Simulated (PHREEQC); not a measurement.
Part of a PHREEQC output (Pitzer model, pitzer.dat) (species under 1e-09 mol/kgw left out):

```
Initial solution 1.

-----------------------------Solution composition------------------------------

	Elements           Molality       Moles

	C(4)              5.000e-01   5.000e-01
	Na                1.200e+00   1.200e+00
	S(6)              3.500e-01   3.500e-01
	Si                1.500e-03   1.500e-03

----------------------------Description of solution----------------------------

                                       pH  =   7.712      Charge balance
                                       pe  =   4.000
    Specific Conductance (µS/cm,  25°C)  = 65002
                        Density (g/cm³)  =   1.06589
                               Volume (L)  =   1.02424
                        Activity of water  =   0.973
                 Ionic strength (mol/kgw)  =   1.557e+00
                       Mass of water (kg)  =   1.000e+00
                 Total alkalinity (eq/kg)  =   5.000e-01
                       Total CO2 (mol/kg)  =   5.000e-01
                       Temperature (°C)  =  25.00
                  Electrical balance (eq)  =   1.894e-12
 Percent error, 100*(Cat-|An|)/(Cat+|An|)  =   0.00
                               Iterations  =  14
                         Gamma iterations  =   4
                      Osmotic coefficient  =   0.73020
                         Density of water  =   0.99704
                                  Total H  = 1.115034e+02
                                  Total O  = 5.840470e+01

----------------------------Distribution of species----------------------------

                                                    MacInnes  MacInnes
                                MacInnes       Log       Log       Log    mole V
   Species          Molality    Activity  Molality  Activity     Gamma  cm³/mol

   OH-             9.107e-07   5.076e-07    -6.041    -6.295    -0.254     -1.26
   H+              4.076e-08   1.941e-08    -7.390    -7.712    -0.322      0.00
   H2O             5.551e+01   9.734e-01     1.744    -0.012     0.000     18.07
C(4)          5.000e-01
   HCO3-           4.850e-01   2.205e-01    -0.314    -0.657    -0.342     28.47
   CO2             7.516e-03   9.650e-03    -2.124    -2.015     0.109     34.43
   CO3-2           7.484e-03   5.200e-04    -2.126    -3.284    -1.158      1.71
Na            1.200e+00
   Na+             1.200e+00   6.395e-01     0.079    -0.194    -0.273     -0.04
S(6)          3.500e-01
   SO4-2           3.500e-01   1.922e-02    -0.456    -1.716    -1.260     20.47
   HSO4-           6.491e-08   3.554e-08    -7.188    -7.449    -0.262     41.29
Si            1.500e-03
   H4SiO4          1.470e-03   1.586e-03    -2.833    -2.800     0.033     52.08
   H3SiO4-         3.040e-05   1.205e-05    -4.517    -4.919    -0.402     29.12
   H2SiO4-2        1.403e-09   4.222e-11    -8.853   -10.374    -1.521     (0)

------------------------------Saturation indices-------------------------------

  Phase               SI** log IAP   log K(298 K,   1 atm)

  Burkeite         -7.11     -7.88   -0.77  Na6CO3(SO4)2
  Chalcedony        0.77     -2.78   -3.55  SiO2
  CO2(g)           -0.55     -2.02   -1.47  CO2
  H2O(g)           -1.51     -0.01    1.50  H2O
  Mirabilite       -0.98     -2.22   -1.24  Na2SO4:10H2O
  Nahcolite        -0.45    -11.19  -10.74  NaHCO3
  Natron           -2.96     -3.79   -0.82  Na2CO3:10H2O
  Quartz            1.20     -2.78   -3.98  SiO2
  SiO2(a)          -0.11     -2.78   -2.66  SiO2
  Thenardite       -1.80     -2.10   -0.30  Na2SO4
  Trona            -3.50    -14.89  -11.38  Na3H(CO3)2:2H2O

**For a gas, SI = log10(fugacity). Fugacity = pressure * phi / 1 atm.
  For ideal gases, phi = 1.
```

Q: What share of the Si does its main species hold, and what mean charge does dissolved Si carry?

A: H4SiO4 holds 98 % of the Si; over all its species the charge per Si is -0.02.

No solid was allowed to form. In brines, pH and single-ion activities rest on the MacInnes convention. Rows of some solids may be left out of the saturation table. The pe isn't typed and stays at its default of 4, so the indices of metals, sulfur and redox gases mean little.
